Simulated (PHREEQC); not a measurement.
Ca(OH)2 is added in steps, without added water, to 1 kg of water holding 12 mmol/kgw NaHSO4, 0.15 mmol/kgw Na2B4O7 and 110 mmol/kgw LiCl, at 39 °C. Oxygen is held at 0.21 atm. No CO2 enters from the air. Only these solids could form: Gypsum, Portlandite, Halite, Mirabilite.

Base run: PHREEQC, ion-association model, wateq4f.dat. Each further column changes one thing. The table gives pH.

```json
[
 {"Ca(OH)2 added (mol)": "0", "base": "2.16", "diluted 10-fold with water": "3.02", "NaHSO4 from 0.012 to 0.0132 mol/kgw": "2.12", "LiCl replaced by LiI at the same molality": "2.16", "no solid may form": "2.16"},
 {"Ca(OH)2 added (mol)": "0.0009", "base": "2.23", "diluted 10-fold with water": "10.27", "NaHSO4 from 0.012 to 0.0132 mol/kgw": "2.19", "LiCl replaced by LiI at the same molality": "2.23", "no solid may form": "2.23"},
 {"Ca(OH)2 added (mol)": "0.00225", "base": "2.38", "diluted 10-fold with water": "11.02", "NaHSO4 from 0.012 to 0.0132 mol/kgw": "2.32", "LiCl replaced by LiI at the same molality": "2.38", "no solid may form": "2.38"},
 {"Ca(OH)2 added (mol)": "0.00315", "base": "2.51", "diluted 10-fold with water": "11.21", "NaHSO4 from 0.012 to 0.0132 mol/kgw": "2.43", "LiCl replaced by LiI at the same molality": "2.51", "no solid may form": "2.51"},
 {"Ca(OH)2 added (mol)": "0.00405", "base": "2.69", "diluted 10-fold with water": "11.33", "NaHSO4 from 0.012 to 0.0132 mol/kgw": "2.57", "LiCl replaced by LiI at the same molality": "2.69", "no solid may form": "2.69"},
 {"Ca(OH)2 added (mol)": "0.00495", "base": "2.99", "diluted 10-fold with water": "11.43", "NaHSO4 from 0.012 to 0.0132 mol/kgw": "2.78", "LiCl replaced by LiI at the same molality": "2.99", "no solid may form": "2.99"},
 {"Ca(OH)2 added (mol)": "0.0063", "base": "9.98", "diluted 10-fold with water": "11.54", "NaHSO4 from 0.012 to 0.0132 mol/kgw": "3.79", "LiCl replaced by LiI at the same molality": "9.98", "no solid may form": "9.98"},
 {"Ca(OH)2 added (mol)": "0.0072", "base": "10.75", "diluted 10-fold with water": "11.60", "NaHSO4 from 0.012 to 0.0132 mol/kgw": "10.39", "LiCl replaced by LiI at the same molality": "10.75", "no solid may form": "10.75"}
]
```

Away from 25 °C the constants follow the database's enthalpies or fits; those with neither stay at their 25 °C values. Solids allowed in the column 'LiCl replaced by LiI at the same molality': Gypsum, Portlandite, Mirabilite.
